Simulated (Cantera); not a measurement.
A freely propagating, adiabatic, planar premixed flame of 4.18 % C2H4, 18.4 % O2, 77.4 % N2, unburnt at 300 K and 1.28 atm; mixture-averaged transport, grid criteria slope 0.08 and curve 0.16, no radiation.

Computed with Cantera and GRI-Mech 3.0 (53 species, 325 reactions). GRI-Mech 3.0 was tuned for natural gas; its chemistry of ethylene as a main component is partial and can be far from experiment. Burning velocities carry a grid error of a few per cent, more on coarse grids.

### Question
Predict: laminar burning velocity; thermal thickness; peak x(H); peak x(CH4).

### Answer
* **laminar burning velocity**: 33.1 cm/s
* **thermal thickness**: 0.345 mm
* **peak x(H)**: 0.00199
* **peak x(CH4)**: 0.000514
